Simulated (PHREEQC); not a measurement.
Part of a PHREEQC output (ion-association model, wateq4f.dat) (species under 1e-09 mol/kgw left out):

```
Initial solution 1.

-----------------------------Solution composition------------------------------

	Elements           Molality       Moles

	Cl                2.219e-02   2.219e-02
	Li                1.900e-04   1.900e-04
	Na                4.000e-01   4.000e-01
	S(6)              2.022e-01   2.022e-01

----------------------------Description of solution----------------------------

                                       pH  =   2.304      Charge balance
                                       pe  =   4.000
                        Activity of water  =   0.990
                 Ionic strength (mol/kgw)  =   4.900e-01
                       Mass of water (kg)  =   1.000e+00
                 Total alkalinity (eq/kg)  =  -2.640e-02
                       Temperature (°C)  =  25.00
                  Electrical balance (eq)  =  -5.301e-14
 Percent error, 100*(Cat-|An|)/(Cat+|An|)  =  -0.00
                               Iterations  =  10
                                  Total H  = 1.110388e+02
                                  Total O  = 5.631502e+01

----------------------------Distribution of species----------------------------

                                               Log       Log       Log    mole V
   Species          Molality    Activity  Molality  Activity     Gamma  cm³/mol

   H+              6.496e-03   4.970e-03    -2.187    -2.304    -0.116      0.00
   H2O             5.551e+01   9.901e-01     1.744    -0.004     0.000     18.07
Cl            2.219e-02
   Cl-             2.219e-02   1.431e-02    -1.654    -1.844    -0.190     (0)
Li            1.900e-04
   Li+             1.690e-04   1.196e-04    -3.772    -3.922    -0.150     (0)
   LiSO4-          2.105e-05   1.436e-05    -4.677    -4.843    -0.166     (0)
Na            4.000e-01
   Na+             3.506e-01   2.486e-01    -0.455    -0.604    -0.149     (0)
   NaSO4-          4.945e-02   3.427e-02    -1.306    -1.465    -0.159     (0)
S(6)          2.022e-01
   SO4-2           1.328e-01   2.750e-02    -0.877    -1.561    -0.684     (0)
   NaSO4-          4.945e-02   3.427e-02    -1.306    -1.465    -0.159     (0)
   HSO4-           1.990e-02   1.329e-02    -1.701    -1.877    -0.175     (0)
   LiSO4-          2.105e-05   1.436e-05    -4.677    -4.843    -0.166     (0)

------------------------------Saturation indices-------------------------------

  Phase               SI** log IAP   log K(298 K,   1 atm)

  H2(g)           -12.61    -15.76   -3.15  H2
  H2O(g)           -1.51     -0.00    1.51  H2O
  Halite           -4.03     -2.45    1.58  NaCl
  Mirabilite       -1.70     -2.81   -1.11  Na2SO4:10H2O
  O2(g)           -57.98    -60.87   -2.89  O2
  Thenardite       -2.59     -2.77   -0.18  Na2SO4

**For a gas, SI = log10(fugacity). Fugacity = pressure * phi / 1 atm.
  For ideal gases, phi = 1.
```

Problem. What share of the Li does its main species hold, and what mean charge does dissolved Li carry?

Solution. Li+ holds 89 % of the Li; over all its species the charge per Li is 0.78.

Precipitation was switched off in this run. Species that the database lacks are ignored. Rows of some solids may be left out of the saturation table. The pe isn't typed and stays at its default of 4, so the indices of metals, sulfur and redox gases mean little.
